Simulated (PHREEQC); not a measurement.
**Metal-bearing waste water**

Dissolve 0.034 mol/kgw FeCl3, 1.9e-05 mol/kgw H3AsO4, 0.0016 mol/kgw NaH2PO4 and 0.15 mol/kgw NaCl at 25 °C. Closed to the air; pH follows from the charge balance.

Equilibrium calculation in PHREEQC: ion-association model, wateq4f.dat.

Task: Give the saturation index SI = log(IAP/K) of Strengite (FePO4:2H2O), Halite (NaCl), Hematite (Fe2O3), Scorodite (FeAsO4:2H2O), before anything precipitates. Which could form?

Result: Strengite +2.42; Halite -3.34; Hematite +10.88; Scorodite -2.44. Supersaturated: Strengite, Hematite. (pH 2.19.)

The database's scorodite may be far more soluble than the real mineral, and it has no iron arsenate complexes; the constant wasn't checked at its source. H3PO4, which wateq4f.dat lacks, is added to it with the constant of phreeqc.dat.

A positive SI says that a solid can form, not how fast.
